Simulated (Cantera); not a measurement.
Cantera with NASA thermochemical tables; ideal gases at 1 bar, condensed phases pure. Values are per mole of reaction as written; species without (g) are pure solids or liquids, kept so even where they would boil at 1 bar.

7 N2(g) + 2 CrO3(g) = 2 CrN + 6 N2O(g), with ΔH° = 840.8 kJ and ΔS° = -479.1 J/K at 300 K.

**Question.** How far is the shortcut ΔG° ≈ ΔH°(300 K) − T·ΔS°(300 K) from the full temperature-dependent value at 1625, 1675, 1725, 1775, 1825, 1875 K?

**Answer.** 
```csv
T (K),shortcut (kJ),full (kJ),difference (kJ),difference in log10 K
1625,1619.3,1571.5,47.7,-1.53
1675,1643.2,1592.1,51.2,-1.60
1725,1667.2,1612.5,54.7,-1.66
1775,1691.1,1632.9,58.3,-1.71
1825,1715.1,1653.2,61.9,-1.77
1875,1739.1,1673.3,65.7,-1.83
```
The shortcut ignores the heat-capacity change of the reaction.
